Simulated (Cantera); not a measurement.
Standard-state values (1 bar) from the NASA 1993 polynomials, evaluated with Cantera. Values are per mole of reaction as written; species without (g) are pure solids or liquids, kept so even where they would boil at 1 bar.

4 Sr + 2 NO2(g) → 4 SrO + N2(g), with ΔH° = -2436.5 kJ and ΔS° = -286.4 J/K at 300 K.

**Question.** How far is the shortcut ΔG° ≈ ΔH°(300 K) − T·ΔS°(300 K) from the full temperature-dependent value at 650, 675, 700, 725, 750, 775, 800, 825, 850 K?

**Answer.** 
```csv
T (K),shortcut (kJ),full (kJ),difference (kJ),difference in log10 K
650,-2250.3,-2254.9,4.6,-0.37
675,-2243.2,-2248.3,5.2,-0.40
700,-2236.0,-2241.8,5.8,-0.43
725,-2228.9,-2235.3,6.4,-0.46
750,-2221.7,-2228.8,7.1,-0.49
775,-2214.5,-2222.3,7.8,-0.52
800,-2207.4,-2215.8,8.5,-0.55
825,-2200.2,-2209.4,9.2,-0.58
850,-2193.1,-2202.8,9.8,-0.60
```
The shortcut ignores the heat-capacity change of the reaction.
